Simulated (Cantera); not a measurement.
An isothermal, constant-pressure homogeneous reactor starts with 2.41 % C2H6, 4.91 % O2, 92.7 % N2, equivalence ratio 1.7, at 1175 K and 9.87 atm.

Computed with Cantera and GRI-Mech 3.0 (53 species, 325 reactions). The temperature is held fixed by assumption; the heat of reaction is taken as removed at once.

x: mole fraction; the columns are a selection and need not sum to one.

```json
[
 {"t (s)": "6.00e-5", "x C2H6": "0.0241", "x O2": "0.0491", "x CH2CO": "1.17e-11", "x NO2": "<1e-12", "x HCO": "<1e-12", "x N2O": "2.38e-12"},
 {"t (s)": "0.000344", "x C2H6": "0.0241", "x O2": "0.0491", "x CH2CO": "1.81e-9", "x NO2": "<1e-12", "x HCO": "5.59e-12", "x N2O": "1.31e-10"},
 {"t (s)": "0.00197", "x C2H6": "0.0227", "x O2": "0.0484", "x CH2CO": "4.26e-6", "x NO2": "<1e-12", "x HCO": "4.51e-10", "x N2O": "3.73e-9"},
 {"t (s)": "0.0113", "x C2H6": "0.000134", "x O2": "0.000973", "x CH2CO": "0.000291", "x NO2": "1.62e-11", "x HCO": "7.07e-9", "x N2O": "4.40e-8"},
 {"t (s)": "0.0648", "x C2H6": "5.47e-5", "x O2": "7.04e-5", "x CH2CO": "5.80e-5", "x NO2": "1.09e-12", "x HCO": "3.14e-10", "x N2O": "3.84e-8"},
 {"t (s)": "0.372", "x C2H6": "3.58e-5", "x O2": "4.47e-6", "x CH2CO": "6.07e-6", "x NO2": "<1e-12", "x HCO": "7.03e-11", "x N2O": "2.21e-8"},
 {"t (s)": "2.13", "x C2H6": "…", "x O2": "…", "x CH2CO": "…", "x NO2": "<1e-12", "x HCO": "5.48e-11", "x N2O": "…"},
 {"t (s)": "12.2", "x C2H6": "3.56e-5", "x O2": "<1e-12", "x CH2CO": "1.09e-7", "x NO2": "<1e-12", "x HCO": "5.29e-11", "x N2O": "<1e-12"},
 {"t (s)": "70.0", "x C2H6": "…", "x O2": "<1e-12", "x CH2CO": "…", "x NO2": "<1e-12", "x HCO": "2.76e-11", "x N2O": "<1e-12"}
]
```

Task: Complete the blanks.

Result: 
- 2.13, x C2H6: 3.21e-5
- 2.13, x O2: 1.19e-9
- 2.13, x CH2CO: 1.74e-7
- 2.13, x N2O: 1.32e-9
- 70.0, x C2H6: 1.94e-5
- 70.0, x CH2CO: 2.70e-8
